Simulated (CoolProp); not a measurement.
CHF3 (R23) at 293.15 K and 2.64 MPa flows at 2.2 m/s in a round tube of 12.7 mm bore and 1.5 µm roughness, fully developed (64/Re and Nu = 3.66 if laminar; Colebrook and Gnielinski if turbulent). Each further row changes one setting.

Computed with CoolProp (reference Helmholtz-energy equation of state, Penoncello 2003).

| case | Reynolds number | Darcy friction factor | pressure drop (Pa/m) | heat-transfer coefficient (W/(m² K)) | mass flow (kg/h) |
|---|---|---|---|---|---|
| as stated | 182000 | 0.0168 | 326 | 545 | 102 |
| velocity 4.4 m/s | 365000 | 0.0152 | 1180 | 990 | 205 |
| diameter 25.4 mm | 365000 | 0.0146 | 142 | 476 | 409 |

Viscosity comes from a separate model (Shan 2000). Thermal conductivity comes from a separate model (Shan 2000).
